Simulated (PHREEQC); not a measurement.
Dissolve 0.032 mol/kgw KHCO3, 0.086 mol/kgw K2HPO4 and 0.00054 mol/kgw NaCl at 25 °C. Closed to the air; pH follows from the charge balance.

Equilibrium calculation in PHREEQC: ion-association model, wateq4f.dat.

Task: The ionic strength comes out as 0.276 mol/kgw. What activity coefficients do HPO4-2, PO4-3, Cl-, OH-, NaCO3- get?

Result: HPO4-2 0.27, PO4-3 0.051, Cl- 0.69, OH- 0.68, NaCO3- 0.73.

No solid was allowed to form. Species that the database lacks are ignored. H3PO4, which wateq4f.dat lacks, is added to it with the constant of phreeqc.dat.
